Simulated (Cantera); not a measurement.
Thermodynamics of silicon oxide and oxynitride deposition, feed SiCl₄ + H₂O + H₂

Charge: 1 mol SiCl₄, a varied amount of H₂O, 12 mol H₂, at 1330 Pa.

These are equilibrium values from Cantera (NASA tables, ideal gas, pure condensed phases), not measurements of a reactor. Candidate condensed phases: H₂O, Si, SiO₂; 30 gas species. Mutual solubility and eutectic melting of coexisting phases are not modelled. The tables' values for SiCl₃ are old estimates. The tables hold silica as quartz up to 1696 K and as liquid above; real silica turns to tridymite and cristobalite and melts near 1996 K. Rates play no part.

Task: Map the stable condensed phases over T = 773, 873, 973, 1073, 1173, 1273, 1373, 1473, 1573, 1673, 1773, 1873, 1973 K and n(H₂O) in mol = 0.15, 0.25, 0.42, 0.7, 1.2, 2, 3.3, 5.5.

Result: 
```
T in K \ n(H₂O) in mol
         0.15 0.25 0.42  0.7  1.2    2  3.3  5.5
   1973     A    A    A    A    A    B    B    B
   1873     A    A    A    A    B    B    B    B
   1773     A    A    A    A    B    B    B    B
   1673     A    A    A    A    B    B    B    B
   1573     A    A    A    B    B    B    B    B
   1473     A    B    B    B    B    B    B    B
   1373     B    B    B    B    B    B    B    B
   1273     B    B    B    B    B    B    B    B
   1173     C    B    B    B    B    B    B    B
   1073     C    B    B    B    B    B    B    B
    973     B    B    B    B    B    B    B    B
    873     B    B    B    B    B    B    B    B
    773     B    B    B    B    B    B    B    B
```
A: gas only; B: SiO₂; C: Si + SiO₂.
